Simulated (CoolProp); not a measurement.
A single-stage vapour-compression cycle with 1-butene: evaporating at 242.15 K (dew point), condensing at 291.15 K (bubble point), superheat 10 K, subcooling 5 K, compressor efficiency 0.75, no pressure losses. Each further row changes one setting.

Computed with CoolProp (reference Helmholtz-energy equation of state, Lemmon 2005). It is a short technical equation, of lower accuracy than the large ones.

```tsv
case	cooling COP	pressure ratio	discharge temperature (K)	refrigerating effect (kJ/kg)	volumetric capacity (kJ/m³)
as stated	3.21	6.92	325.9	333	313
evaporating temperature 247.15 K	3.72	5.46	322.2	339	398
condensing temperature 286.15 K	3.65	5.88	319.5	344	324
subcooling 10 K	3.32	6.92	325.9	344	324
superheat 20 K	3.22	6.92	336.5	347	313
compressor efficiency 0.65	2.79	6.92	335.2	333	313
```
